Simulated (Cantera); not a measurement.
Standard-state values (1 bar) from the NASA 1993 polynomials, evaluated with Cantera. Values are per mole of reaction as written; species without (g) are pure solids or liquids, kept so even where they would boil at 1 bar.

F(g) + H₂O(g) + Li ⇌ LiOH + HF(g), with ΔH° = -595.1 kJ and ΔS° = -160.0 J/K at 300 K.

Task: How far is the shortcut ΔG° ≈ ΔH°(300 K) − T·ΔS°(300 K) from the full temperature-dependent value at 1550, 1600, 1650, 1700, 1750, 1800, 1850, 1900, 1950, 2000 K?

Result: 
```tsv
T (K)	shortcut (kJ)	full (kJ)	difference (kJ)	difference in log10 K	condensed phases
1550	-347.1	-375.8	28.8	-0.97	Li(l), LiOH(l)
1600	-339.1	-370.1	31.0	-1.01	Li(l), LiOH(l)
1650	-331.1	-364.4	33.3	-1.05	Li(l), LiOH(l)
1700	-323.1	-358.7	35.6	-1.09	Li(l), LiOH(l)
1750	-315.1	-353.1	38.0	-1.13	Li(l), LiOH(l)
1800	-307.1	-347.4	40.4	-1.17	Li(l), LiOH(l)
1850	-299.1	-341.8	42.8	-1.21	Li(l), LiOH(l)
1900	-291.1	-336.3	45.2	-1.24	Li(l), LiOH(l)
1950	-283.1	-330.7	47.6	-1.28	Li(l), LiOH(l)
2000	-275.1	-325.2	50.1	-1.31	Li(l), LiOH(l)
```
The shortcut ignores heat capacities and the phase changes listed.
